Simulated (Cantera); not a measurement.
Cantera with NASA thermochemical tables; ideal gases at 1 bar, condensed phases pure. Values are per mole of reaction as written; species without (g) are pure solids or liquids, kept so even where they would boil at 1 bar.

Q: Between 300 and 525 K, where is each reaction favourable under standard conditions?
- 2 TiCl2 + CCl4(g) ⇌ 2 TiCl4 + C

A: 
- 2 TiCl2 + CCl4(g) ⇌ 2 TiCl4 + C: ΔG° is -489 kJ at 300 K and -500 kJ at 525 K; it stays negative (K > 1). ΔH° is -467 kJ and ΔS° 63 J/K at 525 K.
